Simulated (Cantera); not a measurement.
Charge: 1 mol CH₃F, 0.55 mol Si.

Points: T (K) = 2023, 2073, 2123, 2173, 2223, 2273, 2323, 2373, 2423, 2473; P (Pa) = 1, 3.2, 10, 32, 100, 320, 1000, 3200, 10000, 32000, 100000.

Cantera's Mixture.equilibrate('TP', solver="vcs", rtol=1e-11, max_steps=5000) on the NASA tables stopped like this:

```
ERROR: FAILURE its = 5001!

*******************************************************************************
CanteraError thrown by MultiPhase::equilibrate:
VCS solver failed. Return code: -1
*******************************************************************************
```

Q: What got this run through?

A: Several could match; the one computed here: The failure is numerical, not chemical. The same input converged with solver="gibbs", rtol=1e-10, max_steps=50000, and the result passed a check of the equilibrium conditions:
```
   2023          1  C(gr)
   2073          1  C(gr)
   2123          1  C(gr)
   2173          1  C(gr)
   2223          1  C(gr)
   2273          1  C(gr)
   2323          1  C(gr)
   2373          1  C(gr)
   2423          1  C(gr)
   2473          1  C(gr)
   2023        3.2  C(gr)
   2073        3.2  C(gr)
   2123        3.2  C(gr)
   2173        3.2  C(gr)
   2223        3.2  C(gr)
   2273        3.2  C(gr)
   2323        3.2  C(gr)
   2373        3.2  C(gr)
   2423        3.2  C(gr)
   2473        3.2  C(gr)
   2023         10  C(gr) + SiC(b)
   2073         10  C(gr)
   2123         10  C(gr)
   2173         10  C(gr)
   2223         10  C(gr)
   2273         10  C(gr)
   2323         10  C(gr)
   2373         10  C(gr)
   2423         10  C(gr)
   2473         10  C(gr)
   2023         32  C(gr) + SiC(b)
   2073         32  C(gr) + SiC(b)
   2123         32  C(gr) + SiC(b)
   2173         32  C(gr)
   2223         32  C(gr)
   2273         32  C(gr)
   2323         32  C(gr)
   2373         32  C(gr)
   2423         32  C(gr)
   2473         32  C(gr)
   2023        100  C(gr) + SiC(b)
   2073        100  C(gr) + SiC(b)
   2123        100  C(gr) + SiC(b)
   2173        100  C(gr) + SiC(b)
   2223        100  C(gr) + SiC(b)
   2273        100  C(gr)
   2323        100  C(gr)
   2373        100  C(gr)
   2423        100  C(gr)
   2473        100  C(gr)
   2023        320  C(gr) + SiC(b)
   2073        320  C(gr) + SiC(b)
   2123        320  C(gr) + SiC(b)
   2173        320  C(gr) + SiC(b)
   2223        320  C(gr) + SiC(b)
   2273        320  C(gr) + SiC(b)
   2323        320  C(gr)
   2373        320  C(gr)
   2423        320  C(gr)
   2473        320  C(gr)
   2023       1000  C(gr) + SiC(b)
   2073       1000  C(gr) + SiC(b)
   2123       1000  C(gr) + SiC(b)
   2173       1000  C(gr) + SiC(b)
   2223       1000  C(gr) + SiC(b)
   2273       1000  C(gr) + SiC(b)
   2323       1000  C(gr) + SiC(b)
   2373       1000  C(gr) + SiC(b)
   2423       1000  C(gr)
   2473       1000  C(gr)
   2023       3200  C(gr) + SiC(b)
   2073       3200  C(gr) + SiC(b)
   2123       3200  C(gr) + SiC(b)
   2173       3200  C(gr) + SiC(b)
   2223       3200  C(gr) + SiC(b)
   2273       3200  C(gr) + SiC(b)
   2323       3200  C(gr) + SiC(b)
   2373       3200  C(gr) + SiC(b)
   2423       3200  C(gr) + SiC(b)
   2473       3200  C(gr) + SiC(b)
   2023      1e+04  C(gr) + SiC(b)
   2073      1e+04  C(gr) + SiC(b)
   2123      1e+04  C(gr) + SiC(b)
   2173      1e+04  C(gr) + SiC(b)
   2223      1e+04  C(gr) + SiC(b)
   2273      1e+04  C(gr) + SiC(b)
   2323      1e+04  C(gr) + SiC(b)
   2373      1e+04  C(gr) + SiC(b)
   2423      1e+04  C(gr) + SiC(b)
   2473      1e+04  C(gr) + SiC(b)
   2023    3.2e+04  C(gr) + SiC(b)
   2073    3.2e+04  C(gr) + SiC(b)
   2123    3.2e+04  C(gr) + SiC(b)
   2173    3.2e+04  C(gr) + SiC(b)
   2223    3.2e+04  C(gr) + SiC(b)
   2273    3.2e+04  C(gr) + SiC(b)
   2323    3.2e+04  C(gr) + SiC(b)
   2373    3.2e+04  C(gr) + SiC(b)
   2423    3.2e+04  C(gr) + SiC(b)
   2473    3.2e+04  C(gr) + SiC(b)
   2023      1e+05  C(gr) + SiC(b)
   2073      1e+05  C(gr) + SiC(b)
   2123      1e+05  C(gr) + SiC(b)
   2173      1e+05  C(gr) + SiC(b)
   2223      1e+05  C(gr) + SiC(b)
   2273      1e+05  C(gr) + SiC(b)
   2323      1e+05  C(gr) + SiC(b)
   2373      1e+05  C(gr) + SiC(b)
   2423      1e+05  C(gr) + SiC(b)
   2473      1e+05  C(gr) + SiC(b)
```

The gas is ideal and each condensed phase is pure. The tables' values for SiF2, SiF3 are old estimates.
